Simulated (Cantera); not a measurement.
An isothermal, constant-pressure homogeneous reactor starts with C₂H₆ : O₂ : N₂ = 0.0063 : 0.0068 : 1 (molar parts), equivalence ratio 3.2, at 1550 K and 15.8 atm.

Detailed kinetics in Cantera: GRI-Mech 3.0 (53 species, 325 reactions). The pressure lies above the range GRI-Mech 3.0 was tuned for (to about 10 atm).

x: mole fraction; the columns are a selection and need not sum to one.

```tsv
t (s)	x C₂H₆	x O₂	x H	x C₂H	x CH₃	x CO₂
2.00e-6	0.00615	0.00671	2.13e-6	<1e-12	8.23e-5	?
1.50e-5	0.00447	0.00646	1.61e-5	9.10e-10	0.000146	?
0.000112	7.70e-5	0.00276	2.29e-5	2.56e-8	5.63e-5	?
0.000843	1.24e-5	0.000647	4.78e-6	3.97e-9	1.43e-5	?
0.00632	1.89e-6	0.000102	1.24e-6	8.69e-10	4.13e-6	?
0.0474	6.30e-7	1.07e-6	6.98e-7	4.61e-10	2.24e-6	?
0.356	3.43e-7	<1e-12	7.47e-7	4.53e-10	1.64e-6	0.00108
2.67	1.38e-7	<1e-12	8.29e-7	3.67e-10	1.02e-6	0.00102
20.0	5.70e-8	<1e-12	9.45e-7	1.34e-10	6.27e-7	?
```

What belongs in the gaps?


- 2.00e-6, x CO₂: 2.03e-8
- 1.50e-5, x CO₂: 5.02e-6
- 0.000112, x CO₂: 0.000176
- 0.000843, x CO₂: 0.000399
- 0.00632, x CO₂: 0.000533
- 0.0474, x CO₂: 0.000690
- 20.0, x CO₂: 0.000600
